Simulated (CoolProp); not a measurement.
Computed with CoolProp (reference Helmholtz-energy equation of state, Akasaka 2012).

### Question
Give the vapour pressure (MPa), liquid density (kg/m³), vapour density (kg/m³), enthalpy of vaporisation (kJ/kg) of saturated CF3OCH3 (HFE-143m) at 7.55 °C.

### Answer
| T (°C) | p (MPa) | liquid density (kg/m³) | vapour density (kg/m³) | enthalpy of vaporisation (kJ/kg) |
|---|---|---|---|---|
| 7.55 | 0.333 | 1150 | 16.0 | 192 |
